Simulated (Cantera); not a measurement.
An isothermal, constant-pressure homogeneous reactor starts with CH₄ : H₂O : H₂ = 1 : 0.52 : 1.1 (molar parts), at 2175 K and 0.132 atm.

Detailed kinetics in Cantera: GRI-Mech 3.0 (53 species, 325 reactions). GRI-Mech 3.0 stops at C3 and has no aromatics, soot or wall deposition, so with more carbon than oxygen in the feed, carbon stays in small species such as C2H2 where larger ones or solid carbon would form.

x: mole fraction; the columns are a selection and need not sum to one.

```tsv
t (s)	x CH₄	x H₂O	x H₂	x CH₂CO	x H₂O₂	x C₂H₂
3.00e-6	0.379	0.198	0.420	<1e-12	<1e-12	9.64e-9
1.30e-5	0.371	0.198	0.422	2.24e-10	1.31e-12	8.70e-6
5.62e-5	0.310	0.191	0.453	1.64e-6	1.80e-11	0.00476
0.000243	0.104	0.155	0.623	8.41e-5	3.29e-11	0.0861
0.00105	0.0210	0.129	0.705	9.87e-5	3.17e-11	0.118
0.00456	0.00734	0.0850	0.744	5.83e-5	1.81e-11	0.102
0.0197	0.00331	0.0227	0.789	1.12e-5	1.52e-12	0.0688
0.0854	?	?	0.805	?	<1e-12	0.0575
0.370	0.000135	1.45e-7	0.805	1.63e-8	<1e-12	0.0575
1.60	0.000135	1.45e-7	0.805	1.63e-8	<1e-12	0.0575
6.93	0.000135	1.45e-7	0.805	1.63e-8	<1e-12	0.0575
30.0	0.000135	1.45e-7	0.805	1.63e-8	<1e-12	0.0575
```

Question: Fill in the missing entries.

Answer: 
- 0.0854, x CH₄: 0.000404
- 0.0854, x H₂O: 0.000219
- 0.0854, x CH₂CO: 1.38e-7
